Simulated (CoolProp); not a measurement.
A single-stage vapour-compression cycle with the fluid: evaporating at 308.15 K (dew point), condensing at 357.15 K (bubble point), superheat 10 K, subcooling 5 K, compressor efficiency 0.8, no pressure losses. The same conditions are run with several fluids, on thermodynamics alone (safety and materials aside).

Model: reference Helmholtz-energy equation of state of each fluid (isobutene: Lemmon 2005; n-hexane: Thol 2019; isopentane: Lemmon 2006; tetrahydrofuran: Fiedler 2023; fluoroethane (R161): Wu 2012; c-C4F8 (RC318): Platzer 1990), in CoolProp. The equations of Platzer and Polt are older, rougher fits.

| fluid | cooling COP | pressure ratio | discharge temperature (K) | refrigerating effect (kJ/kg) | volumetric capacity (kJ/m³) |
|---|---|---|---|---|---|
| isobutene | 4.00 | 3.26 | 367.3 | 252 | 2410 |
| n-hexane | 4.24 | ? | 357.1 | ? | ? |
| isopentane | 4.13 | 3.90 | 357.7 | ? | 912 |
| tetrahydrofuran | 4.52 | 5.33 | 384.3 | ? | ? |
| fluoroethane (R161) | ? | 2.95 | 386.0 | 225 | 5940 |
| c-C4F8 (RC318) | 3.26 | 3.45 | 357.1 | 54.9 | 1990 |

Q: Complete the blanks.

A: 
- n-hexane, pressure ratio: 5.22
- n-hexane, refrigerating effect (kJ/kg): 270
- n-hexane, volumetric capacity (kJ/m³): 275
- isopentane, refrigerating effect (kJ/kg): 247
- tetrahydrofuran, refrigerating effect (kJ/kg): 369
- tetrahydrofuran, volumetric capacity (kJ/m³): 335
- fluoroethane (R161), cooling COP: 3.59

The compression ends wet for: n-hexane; c-C4F8 (RC318).
